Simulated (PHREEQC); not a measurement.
PHREEQC input (ion-association model, phreeqc.dat):

```
SOLUTION 1
  temp 80
  units mmol/kgw
  pH 7 charge
  F 31.6
  N(-3) 11.2
  Si 4.6
  P 1.3
END
```

Output (species under 1e-08 mol/kgw left out):

```
Initial solution 1.

-----------------------------Solution composition------------------------------

	Elements           Molality       Moles

	F                 3.160e-02   3.160e-02
	N(-3)             1.120e-02   1.120e-02
	P                 1.300e-03   1.300e-03
	Si                4.600e-03   4.600e-03

----------------------------Description of solution----------------------------

                                       pH  =   3.290      Charge balance
                                       pe  =   4.000
    Specific Conductance (µS/cm,  80°C)  = 2916
                        Density (g/cm³)  =   0.97239
                               Volume (L)  =   1.02958
                        Activity of water  =   1.000
                 Ionic strength (mol/kgw)  =   1.517e-02
                       Mass of water (kg)  =   1.000e+00
                 Total alkalinity (eq/kg)  =  -2.170e-02
                       Temperature (°C)  =  80.00
                  Electrical balance (eq)  =   1.254e-12
 Percent error, 100*(Cat-|An|)/(Cat+|An|)  =   0.00
                               Iterations  =  11
                                  Total H  = 1.110728e+02
                                  Total O  = 5.551625e+01

----------------------------Distribution of species----------------------------

                                               Log       Log       Log    mole V
   Species          Molality    Activity  Molality  Activity     Gamma  cm³/mol

   H+              5.768e-04   5.127e-04    -3.239    -3.290    -0.051      0.00
   H2O             5.551e+01   9.995e-01     1.744    -0.000     0.000     18.54
F             3.160e-02
   HF              7.311e-03   7.336e-03    -2.136    -2.135     0.002     13.90
   F-              3.712e-03   3.223e-03    -2.430    -2.492    -0.061     -2.54
   SiF6-2          3.391e-03   1.983e-03    -2.470    -2.703    -0.233     42.50
   HF2-            1.163e-04   1.013e-04    -3.934    -3.994    -0.060     22.41
N(-3)         1.120e-02
   NH4+            1.120e-02   9.672e-03    -1.951    -2.015    -0.064     18.01
   NH3             2.778e-07   2.788e-07    -6.556    -6.555     0.002     24.35
P             1.300e-03
   H2PO4-          1.166e-03   1.022e-03    -2.933    -2.991    -0.057     31.50
   H3PO4           1.337e-04   1.341e-04    -3.874    -3.872     0.002     49.08
   HPO4-2          2.744e-07   1.605e-07    -6.562    -6.795    -0.233      3.29
Si            4.600e-03
   SiF6-2          3.391e-03   1.983e-03    -2.470    -2.703    -0.233     42.50
   H4SiO4          1.209e-03   1.213e-03    -2.918    -2.916     0.002     49.37

------------------------------Saturation indices-------------------------------

  Phase               SI** log IAP   log K(353 K,   1 atm)

  Chalcedony        0.10     -2.92   -3.01  SiO2
  H2(g)           -14.80    -17.93   -3.13  H2
  H2O(g)           -0.33     -0.00    0.33  H2O
  NH3(g)           -7.41     -6.55    0.86  NH3
  O2(g)           -38.43    -41.53   -3.11  O2
  Quartz            0.38     -2.92   -3.30  SiO2
  SiO2(a)          -0.59     -2.92   -2.33  SiO2

**For a gas, SI = log10(fugacity). Fugacity = pressure * phi / 1 atm.
  For ideal gases, phi = 1.
```

Precipitation was switched off in this run. Saturation is exceeded, for instance for Quartz (slow to form), Chalcedony (slow to form); the values hold only as long as no solid forms. Complexes and solids missing from the database can't appear. Away from 25 °C the constants follow the database's enthalpies or fits; those with neither stay at their 25 °C values. SiF6-2 is the database's only silicon fluoride. Rows of some solids may be left out of the saturation table. The pe isn't typed and stays at its default of 4, so the indices of metals, sulfur and redox gases mean little. The printed conductance leaves out ions that have no diffusion coefficient in the database. Solids whose constants lack an enthalpy keep their 25 °C log K in the table.
